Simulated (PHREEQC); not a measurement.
## Nickel, zinc or cadmium bath (model solution)

A solution holds 5.1e-05 mol/kgw CdSO4, 3.9e-05 mol/kgw KCl and 0.00031 mol/kgw NiCl2, at 25 °C. Closed to the air; pH follows from the charge balance.

Computed with PHREEQC (ion-association model, wateq4f.dat).

### Question
Give the saturation index SI = log(IAP/K) of Cd(OH)2 (Cd(OH)2), Ni(OH)2 (Ni(OH)2), CdOHCl (CdOHCl), Morenosite (NiSO4:7H2O), before anything precipitates. Which could form?

### Answer
Cd(OH)2 -4.74; Ni(OH)2 -1.09; CdOHCl -4.46; Morenosite -5.60. All of them are undersaturated. (pH 6.65.)

A positive SI says that a solid can form, not how fast.
